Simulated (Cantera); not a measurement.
Feed: 1 mol FeS2, a varied amount of SO3, 13 mol N2, equilibrated at 173 Torr.

Cantera equilibrium calculation (NASA polynomials, part measured and part estimated; ideal gas, pure solids and liquids). Candidate condensed phases: Fe, FeO, FeS, FeSO4, FeS2, Fe2O3, Fe2(SO4)3, Fe3O4, S; 19 gas species. Metal and sulfide melt together well below either melting point, which pure phases cannot show. Mutual solubility and eutectic melting of coexisting phases are not modelled. The tables' stoichiometric FeO is somewhat more stable than real wüstite, so its field is too wide. FeO, FeS: taken at fixed stoichiometry. Rates play no part.

Question: What condenses at these points (T in K, n(SO3) in mol): (823, 0.053); (748, 0.62); (748, 0.15); (748, 0.24); (1348, 0.43); (1498, 0.62); (973, 0.53)?

Answer: 
| T (K) | n(SO3) in mol | condensed phases | Fe condensed (%) |
|---|---|---|---|
| 823 | 0.053 | FeS + FeS2 | 100.0 |
| 748 | 0.62 | FeS2 + Fe3O4 | 100.0 |
| 748 | 0.15 | FeS2 + Fe3O4 | 100.0 |
| 748 | 0.24 | FeS2 + Fe3O4 | 100.0 |
| 1348 | 0.43 | FeS | 100.0 |
| 1498 | 0.62 | FeO + FeS | 100.0 |
| 973 | 0.53 | FeS | 100.0 |
